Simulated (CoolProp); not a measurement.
Values from CoolProp's reference Helmholtz-energy equation of state, Akasaka 2012.

Task: For CF3OCH3 (HFE-143m), give the phase and the cp (kJ/(kg K)), cv (kJ/(kg K)) at 401 K and 0.334 bar; 401 K and 15.5 bar.

Result: 
- 401 K and 0.334 bar: gas; cp 1.09, cv 1.01
- 401 K and 15.5 bar: gas; cp 1.21, cv 1.04
